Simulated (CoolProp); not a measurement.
Acetone at 293.15 K and 0.0189 MPa is throttled through a valve to 0.0114 MPa with no heat exchange. Each further row changes one setting.

The numbers come from the reference Helmholtz-energy equation of state, Lemmon 2006 in CoolProp. It is a short technical equation, of lower accuracy than the large ones.

| case | temperature change (K) | final density (kg/m³) |
|---|---|---|
| as stated | -1.2 | [?] |
| outlet pressure 0.00342 MPa | [?] | [?] |
| outlet pressure 0.0148 MPa | -0.6 | [?] |

Q: Some entries are withheld; supply them.

A: 
- as stated, final density (kg/m³): 0.276
- outlet pressure 0.00342 MPa, temperature change (K): -2.5
- outlet pressure 0.00342 MPa, final density (kg/m³): 0.0825
- outlet pressure 0.0148 MPa, final density (kg/m³): 0.358
